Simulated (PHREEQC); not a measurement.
A made-up water analysis in mg/kgw, 25 °C, pH 6.57: Na 3560; K 126; Ca 490; Mg 98.5; Cl 6290; S(6) as SO4 841; Alkalinity as HCO3 21.2; Ba 2.75; Si as SiO2 1.78; Li 0.297.

Valence states are taken as typed.

The numbers come from PHREEQC with the Pitzer model, pitzer.dat.

No solid was allowed to form.

Problem. Predict the activity of water, density.

Solution. activity of water 0.994; density 1.005 g/cm³.

Problem. In which forms is C present?

Solution. HCO3- 69 %, CO2 31 % of the C.

Examples of supersaturated solids here: Barite. Others may be too.
